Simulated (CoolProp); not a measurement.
Saturation properties of CF3OCH3 (HFE-143m) (Tc = 377.9 K, pc = 3645 kPa, ω = 0.289).

Model: reference Helmholtz-energy equation of state, Akasaka 2012, in CoolProp.

```
T (K)  p (kPa)  liquid density (kg/m³)  vapour density (kg/m³)  liquid cp (kJ/(kg K))
-----  -------  ----------------------  ----------------------  ---------------------
253.5    120.0                    1226                   6.029                  1.351
255.9    132.6                    1219                   6.628                  1.356
258.3    146.2                    1212                   7.273                  1.361
260.6    160.3                    1206                   7.937                  1.366
263      176.1                    1199                   8.680                  1.371
265.3    192.4                    1193                   9.441                  1.377
267.7    210.5                    1186                   10.29                  1.382
270.1    230.0                    1179                   11.20                  1.388
272.4    249.9                    1172                   12.13                  1.394
274.8    272.0                    1165                   13.17                  1.400
277.1    294.7                    1158                   14.22                  1.406
279.5    319.8                    1151                   15.40                  1.413
```

It boils at 249.6 K under 1 atm.
